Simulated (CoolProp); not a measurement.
A single-stage vapour-compression cycle with the fluid: evaporating at 328.15 K (dew point), condensing at 371.15 K (bubble point), superheat 5 K, subcooling 8 K, compressor efficiency 0.9, no pressure losses. The same conditions are run with several fluids, on thermodynamics alone (safety and materials aside).

Values from CoolProp's reference Helmholtz-energy equation of state of each fluid (R1224YDZ: Akasaka 2023; c-C4F8 (RC318): Platzer 1990; R113: Marx 1992; R245fa: Akasaka 2015; R1234ze(E): Thol 2016; the fluoroketone C6F12O (FK-5-1-12): McLinden 2015). The equations of Platzer and Polt are older, rougher fits.

| fluid | cooling COP | pressure ratio | discharge temperature (K) | refrigerating effect (kJ/kg) | volumetric capacity (kJ/m³) |
|---|---|---|---|---|---|
| R1224YDZ | 5.66 | 2.90 | 371.1 | 109 | 2490 |
| c-C4F8 (RC318) | 4.49 | 2.67 | 371.1 | 49.3 | 3200 |
| R113 | 6.03 | 3.24 | 371.2 | 111 | 1020 |
| R245fa | 5.68 | 3.02 | 371.2 | 127 | 2730 |
| R1234ze(E) | 4.79 | 2.57 | 378.3 | 89.8 | 5310 |
| the fluoroketone C6F12O (FK-5-1-12) | 5.06 | 3.43 | 371.2 | 50.4 | 767 |

The compression ends wet for: R1224YDZ; c-C4F8 (RC318); R113; R245fa; the fluoroketone C6F12O (FK-5-1-12).
